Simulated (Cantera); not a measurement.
Charge: 1 mol Ti(NMe₂)₄, 1.8 mol H₂, 1.1 mol NH₃, at 1425 K and 0.100 bar.

These are equilibrium values from Cantera (NASA tables, ideal gas, pure condensed phases), not measurements of a reactor. Candidate condensed phases: C, C₆H₆, C₇H₈, C₈H₁₈, Ti, TiC, TiN; 93 gas species. The feed counts by its element totals alone. TiN: taken at fixed stoichiometry. The numbers say what is thermodynamically allowed, not how fast it happens.

### Question
What is the equilibrium state?

### Answer
* **x(H₂)**: 0.882
* **x(N₂)**: 0.117
* **x(CH₄)**: 0.000293
* **x(HCN)**: 0.000195
* **x(H)**: 2.03e-5
* **x(C₂H₂ (acetylene))**: 3.11e-6
* **x(HNC)**: 2.54e-6
* **x(NH₃)**: 2.23e-6
* **n(C(graphite))**: 7.99 mol
* **n(TiN(s))**: 1.00 mol
* **gas amount**: 17.50 mol
* **log10 activity of Ti(β) (absent)**: -6.47
